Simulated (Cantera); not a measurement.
Standard-state values (1 bar) from the NASA 1993 polynomials, evaluated with Cantera. Values are per mole of reaction as written; species without (g) are pure solids or liquids, kept so even where they would boil at 1 bar.

Question: Between 500 and 875 K, where is each reaction favourable under standard conditions?
- 3 Mg(OH)2 + O3(g) ⇌ 6 OH(g) + 3 MgO
- 3 Mg(OH)2 ⇌ O3(g) + 3 Mg(g) + 3 H2O(g)
- 3 Mg(OH)2 ⇌ O3(g) + 3 MgO + 3 H2(g)

Answer: 
- 3 Mg(OH)2 + O3(g) ⇌ 6 OH(g) + 3 MgO: ΔG° is 687 kJ at 500 K and 411 kJ at 875 K; it stays positive (K < 1). ΔH° is 1044 kJ and ΔS° 723 J/K at 875 K.
- 3 Mg(OH)2 ⇌ O3(g) + 3 Mg(g) + 3 H2O(g): ΔG° is 2104 kJ at 500 K and 1728 kJ at 875 K; it stays positive (K < 1). ΔH° is 2584 kJ and ΔS° 978 J/K at 875 K.
- 3 Mg(OH)2 ⇌ O3(g) + 3 MgO + 3 H2(g): ΔG° is 851 kJ at 500 K and 662 kJ at 875 K; it stays positive (K < 1). ΔH° is 1096 kJ and ΔS° 496 J/K at 875 K.
